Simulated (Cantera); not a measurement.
Standard-state values (1 bar) from the NASA 1993 polynomials, evaluated with Cantera. Values are per mole of reaction as written; species without (g) are pure solids or liquids, kept so even where they would boil at 1 bar.

3 MgO + 3 I2 ⇌ O3(g) + 3 MgI2, with ΔH° = 844.7 kJ and ΔS° = 198.8 J/K at 300 K.

Q: How far is the shortcut ΔG° ≈ ΔH°(300 K) − T·ΔS°(300 K) from the full temperature-dependent value at 425, 450, 475, 500, 525, 550, 575, 600 K?

A: 
```tsv
T (K)	shortcut (kJ)	full (kJ)	difference (kJ)	difference in log10 K	condensed phases
425	760.2	765.4	-5.2	0.64	MgO(s), I2(l), MgI2(s)
450	755.2	763.8	-8.6	1.00	MgO(s), I2(l), MgI2(s)
475	750.2	762.4	-12.2	1.34	MgO(s), I2(l), MgI2(s)
500	745.3	761.1	-15.9	1.66	MgO(s), I2(l), MgI2(s)
525	740.3	759.9	-19.6	1.95	MgO(s), I2(l), MgI2(s)
550	735.3	758.8	-23.5	2.23	MgO(s), I2(l), MgI2(s)
575	730.4	757.8	-27.5	2.50	MgO(s), I2(l), MgI2(s)
600	725.4	756.9	-31.5	2.75	MgO(s), I2(l), MgI2(s)
```
The shortcut ignores heat capacities and the phase changes listed.
